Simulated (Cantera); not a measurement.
A Cantera script and what it prints.

```python
import numpy as np
import cantera as ct

gas_names = """
    C CF CF2 CF3 CF4 CH CHF3 CH2 CH2F2 CH3 CH3F CH4 C2 C2F2 C2F4 C2H C2HF C2H2,acetylene C2H2,vinylidene
    C2H3,vinyl C2H4 C2H5 C2H6 C3 C3H3,propargyl C3H4,allene C3H4,propyne C3H4,cyclo- C3H5,allyl
    C3H6,propylene C3H6,cyclo- C3H7,n-propyl C3H7,i-propyl C3H8 C4 C4H2 C4H4,1,3-cyclo- C4H6,butadiene
    C4H6,2-butyne C4H6,cyclo- C4H8,1-butene C4H8,cis2-buten C4H8,tr2-butene C4H8,isobutene C4H8,cyclo-
    C4H9,n-butyl C4H9,i-butyl C4H9,s-butyl C4H9,t-butyl C4H10,isobutane C4H10,n-butane C5 C5H6,1,3cyclo-
    C5H8,cyclo- C5H10,1-pentene C5H10,cyclo- C5H11,pentyl C5H11,t-pentyl C5H12,n-pentane C5H12,i-pentane
    CH3C(CH3)2CH3 C6H2 C6H5,phenyl C6H6 C6H10,cyclo- C6H12,1-hexene C6H12,cyclo- C6H13,n-hexyl
    C7H7,benzyl C7H8 C7H14,1-heptene C7H15,n-heptyl C7H16,n-heptane C8H8,styrene C8H10,ethylbenz
    C8H16,1-octene C8H17,n-octyl C8H18,isooctane C8H18,n-octane C9H19,n-nonyl C10H8,naphthale
    C10H21,n-decyl C12H9,o-bipheny C12H10,bipheny F F2 H HF H2 H2F2 H3F3 H4F4 H5F5 H6F6 H7F7
""".split()
cond_names = """
    C(gr) C6H6(L) C7H8(L) C8H18(L),n-octa
""".split()


def load(file, names, dense=False):
    # The tables refer to 1 bar. Condensed volumes are neglected.
    table = {s.name: s for s in ct.Species.list_from_file(file)}
    out = []
    for n in names:
        d = dict(table[n].input_data)
        d["thermo"] = dict(d["thermo"], **{"reference-pressure": 1e5})
        if dense:
            d["equation-of-state"] = {"model": "constant-volume", "density": "1e6 g/cm^3"}
        out.append(ct.Species.from_dict(d))
    return out


gas = ct.Solution(thermo="ideal-gas", species=load("nasa_gas.yaml", gas_names))
cond = {s.name: ct.Solution(thermo="fixed-stoichiometry", species=[s], name=s.name)
        for s in load("nasa_condensed.yaml", cond_names, dense=True)}
atoms = {
    'C2F6': {'C': 2, 'F': 6},
    'F2': {'F': 2},
    'H2': {'H': 2},
}
top_T = {'C(gr)': 4500}  # K; cautious upper limits of use, not melting points


def equilibrate(T, P, feed):
    n = {}
    for name, mol in feed.items():
        for a, k in atoms[name].items():
            n[a] = n.get(a, 0.0) + k * mol
    gas.TPX = T, P, n
    mass = sum(n.values()) * gas.mean_molecular_weight
    gas.equilibrate("TP")
    valid = [c for c in cond.values() if c.min_temp <= T <= top_T.get(c.name, c.max_temp)]
    mix = ct.Mixture([(gas, mass / gas.mean_molecular_weight)] + [(c, 0.0) for c in valid])
    mix.T, mix.P = T, P
    mix.equilibrate("TP", solver="vcs", rtol=1e-11, max_steps=5000)
    return mix


results = []
T = 1673.15  # K
P = 1  # Pa
for m in [2.3, 2.6, 3, 3.5, 4, 4.7, 5.4, 6.3, 7.2, 8.4, 9.7, 11, 13]:
    feed = {'C2F6': 1, 'F2': 0.049, 'H2': m}  # mol
    mix = equilibrate(T, P, feed)
    results.append((T, P, feed, dict(zip(mix.species_names, mix.species_moles))))
    x = sorted(zip(gas.X, gas.species_names), reverse=True)
    print(f"T = {T:g} K  P = {P:g} Pa  n(H2) = {m:g} mol  gas = {mix.phase_moles(0):.4g} mol")
    print("   x: " + "  ".join(f"{s} {v:.3e}" for v, s in x if v > 0.0001))
    print("   condensed (mol): " + ("  ".join(f"{mix.phase(i).name} {mix.phase_moles(i):.4g}"
          for i in range(1, mix.n_phases) if mix.phase_moles(i) > 1e-12) or "none"))
```

It prints:

```
T = 1673.15 K  P = 1 Pa  n(H2) = 2.3 mol  gas = 5.32 mol
   x: HF 8.646e-01  F 6.843e-02  CF4 3.947e-02  CF2 2.712e-02  CF3 3.234e-04
   condensed (mol): C(gr) 1.644
T = 1673.15 K  P = 1 Pa  n(H2) = 2.6 mol  gas = 5.711 mol
   x: HF 9.105e-01  F 5.511e-02  CF2 1.759e-02  CF4 1.660e-02  CF3 1.689e-04
   condensed (mol): C(gr) 1.804
T = 1673.15 K  P = 1 Pa  n(H2) = 3 mol  gas = 6.09 mol
   x: HF 9.852e-01  F 1.367e-02  CF2 1.082e-03
   condensed (mol): C(gr) 1.993
T = 1673.15 K  P = 1 Pa  n(H2) = 3.5 mol  gas = 6.579 mol
   x: HF 9.269e-01  H2 6.399e-02  H 9.123e-03
   condensed (mol): C(gr) 2
T = 1673.15 K  P = 1 Pa  n(H2) = 4 mol  gas = 7.095 mol
   x: HF 8.595e-01  H2 1.276e-01  H 1.288e-02
   condensed (mol): C(gr) 2
T = 1673.15 K  P = 1 Pa  n(H2) = 4.7 mol  gas = 7.813 mol
   x: HF 7.805e-01  H2 2.032e-01  H 1.626e-02
   condensed (mol): C(gr) 2
T = 1673.15 K  P = 1 Pa  n(H2) = 5.4 mol  gas = 8.528 mol
   x: HF 7.150e-01  H2 2.663e-01  H 1.861e-02
   condensed (mol): C(gr) 2
T = 1673.15 K  P = 1 Pa  n(H2) = 6.3 mol  gas = 9.447 mol
   x: HF 6.455e-01  H2 3.337e-01  H 2.083e-02
   condensed (mol): C(gr) 2
T = 1673.15 K  P = 1 Pa  n(H2) = 7.2 mol  gas = 10.37 mol
   x: HF 5.883e-01  H2 3.892e-01  H 2.250e-02
   condensed (mol): C(gr) 2
T = 1673.15 K  P = 1 Pa  n(H2) = 8.4 mol  gas = 11.59 mol
   x: HF 5.262e-01  H2 4.496e-01  H 2.418e-02
   condensed (mol): C(gr) 1.999
T = 1673.15 K  P = 1 Pa  n(H2) = 9.7 mol  gas = 12.91 mol
   x: H2 5.022e-01  HF 4.722e-01  H 2.556e-02
   condensed (mol): C(gr) 1.999
T = 1673.15 K  P = 1 Pa  n(H2) = 11 mol  gas = 14.24 mol
   x: H2 5.451e-01  HF 4.283e-01  H 2.663e-02
   condensed (mol): C(gr) 1.999
T = 1673.15 K  P = 1 Pa  n(H2) = 13 mol  gas = 16.28 mol
   x: H2 5.974e-01  HF 3.747e-01  H 2.788e-02
   condensed (mol): C(gr) 1.999
```

Method: chemical equilibrium by Gibbs-energy minimisation in Cantera with the NASA 1993 tables (ideal gas, pure condensed phases). The feed counts by its element totals alone. Gases not in the tables: C2F6 and larger saturated fluorocarbons.
